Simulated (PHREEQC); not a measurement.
PHREEQC input (ion-association model, phreeqc.dat):

```
SOLUTION 1
  temp 25
  units mmol/kgw
  pH 7 charge
  P 32
  Na 41.1
  Si 0.045
END
```

Output (species under 1e-08 mol/kgw left out):

```
Initial solution 1.

-----------------------------Solution composition------------------------------

	Elements           Molality       Moles

	Na                4.110e-02   4.110e-02
	P                 3.200e-02   3.200e-02
	Si                4.500e-05   4.500e-05

----------------------------Description of solution----------------------------

                                       pH  =   6.539      Charge balance
                                       pe  =   4.000
    Specific Conductance (µS/cm,  25°C)  = 3097
                        Density (g/cm³)  =   1.00028
                               Volume (L)  =   1.00376
                        Activity of water  =   0.999
                 Ionic strength (mol/kgw)  =   4.956e-02
                       Mass of water (kg)  =   1.000e+00
                 Total alkalinity (eq/kg)  =   9.100e-03
                       Temperature (°C)  =  25.00
                  Electrical balance (eq)  =  -2.037e-16
 Percent error, 100*(Cat-|An|)/(Cat+|An|)  =  -0.00
                               Iterations  =   7
                                  Total H  = 1.110675e+02
                                  Total O  = 5.563440e+01

----------------------------Distribution of species----------------------------

                                               Log       Log       Log    mole V
   Species          Molality    Activity  Molality  Activity     Gamma  cm³/mol

   H+              3.381e-07   2.888e-07    -6.471    -6.539    -0.068      0.00
   OH-             4.311e-08   3.501e-08    -7.365    -7.456    -0.090     -3.87
   H2O             5.551e+01   9.988e-01     1.744    -0.001     0.000     18.07
Na            4.110e-02
   Na+             4.078e-02   3.365e-02    -1.390    -1.473    -0.083     -1.21
   NaHPO4-         3.230e-04   2.678e-04    -3.491    -3.572    -0.081     37.08
P             3.200e-02
   H2PO4-          2.290e-02   1.898e-02    -1.640    -1.722    -0.081     33.44
   HPO4-2          8.778e-03   4.082e-03    -2.057    -2.389    -0.333      7.43
   NaHPO4-         3.230e-04   2.678e-04    -3.491    -3.572    -0.081     37.08
   H3PO4           7.980e-07   8.072e-07    -6.098    -6.093     0.005     47.41
   PO4-3           3.934e-08   6.372e-09    -7.405    -8.196    -0.791    -21.67
Si            4.500e-05
   H4SiO4          4.497e-05   4.549e-05    -4.347    -4.342     0.005     52.08
   H3SiO4-         2.843e-08   2.323e-08    -7.546    -7.634    -0.088     28.15

------------------------------Saturation indices-------------------------------

  Phase               SI** log IAP   log K(298 K,   1 atm)

  Chalcedony       -0.79     -4.34   -3.55  SiO2
  H2(g)           -21.13    -24.23   -3.10  H2
  H2O(g)           -1.50     -0.00    1.50  H2O
  O2(g)           -41.03    -43.92   -2.89  O2
  Quartz           -0.36     -4.34   -3.98  SiO2
  SiO2(a)          -1.63     -4.34   -2.71  SiO2

**For a gas, SI = log10(fugacity). Fugacity = pressure * phi / 1 atm.
  For ideal gases, phi = 1.
```

No solid was allowed to form. Complexes and solids missing from the database can't appear. Rows of some solids may be left out of the saturation table. The pe isn't typed and stays at its default of 4, so the indices of metals, sulfur and redox gases mean little.
